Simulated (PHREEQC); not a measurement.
Predominance of As at 10 °C: total As 8e-06 mol/kgw, S(6) 0.00011, in an inert sodium salt; pH is set by adding NaOH or an inert acid, and the ionic strength runs from 0.10 to 0.23 mol/kgw over the map. No CO2 enters from the air. The second axis is pe, inside the stability field of water, with full redox equilibrium; S(-2) is shut off. Only these solids could form: Arsenolite, As_native.  Each point names the form that holds most of the As.

Equilibrium calculation in PHREEQC: ion-association model, wateq4f.dat.

### Question
Which form predominates at each of these points? (1) pH 1, pe 3 (Eh 0.17 V); (2) pH 10, pe 0 (Eh 0.00 V); (3) pH 10, pe 7 (Eh 0.39 V); (4) pH 1, pe 0 (Eh 0.00 V); (5) pH 1, pe 13 (Eh 0.73 V); (6) pH 4, pe 12 (Eh 0.67 V); (7) pH 1, pe 11 (Eh 0.62 V).

### Answer
(1) H3AsO3 (aq); (2) HAsO4-2; (3) HAsO4-2; (4) As_native (solid); (5) H3AsO4 (aq); (6) H2AsO4-; (7) H3AsO4 (aq).

Phases and species missing from the database can't appear, and slow reactions may keep a real system off this map. At this temperature some constants are extrapolated from 25 °C, and those without enthalpy data are left unchanged.
